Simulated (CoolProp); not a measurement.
R1234ze(E) at 293.15 K and 1.4 MPa flows at 0.41 m/s in a round tube of 20 mm bore and 15 µm roughness, fully developed (64/Re and Nu = 3.66 if laminar; Colebrook and Gnielinski if turbulent). Each further row changes one setting.

Values from CoolProp's reference Helmholtz-energy equation of state, Thol 2016.

```json
[
 {"case": "as stated", "Reynolds number": "47700", "Darcy friction factor": "[?]", "pressure drop (Pa/m)": "[?]", "heat-transfer coefficient (W/(m² K))": "[?]", "mass flow (kg/h)": "549"},
 {"case": "velocity 0.82 m/s", "Reynolds number": "95400", "Darcy friction factor": "[?]", "pressure drop (Pa/m)": "[?]", "heat-transfer coefficient (W/(m² K))": "[?]", "mass flow (kg/h)": "1100"},
 {"case": "diameter 40 mm", "Reynolds number": "95400", "Darcy friction factor": "0.0199", "pressure drop (Pa/m)": "49.6", "heat-transfer coefficient (W/(m² K))": "876", "mass flow (kg/h)": "2200"}
]
```

Q: What belongs in the gaps?

A: 
- as stated, Darcy friction factor: 0.0235
- as stated, pressure drop (Pa/m): 117
- as stated, heat-transfer coefficient (W/(m² K)): 983
- velocity 0.82 m/s, Darcy friction factor: 0.0214
- velocity 0.82 m/s, pressure drop (Pa/m): 426
- velocity 0.82 m/s, heat-transfer coefficient (W/(m² K)): 1850

Viscosity comes from a separate model (Bell 2016), an estimate that may be off by 10 % or more. Thermal conductivity comes from a separate model (Perkins 2011).
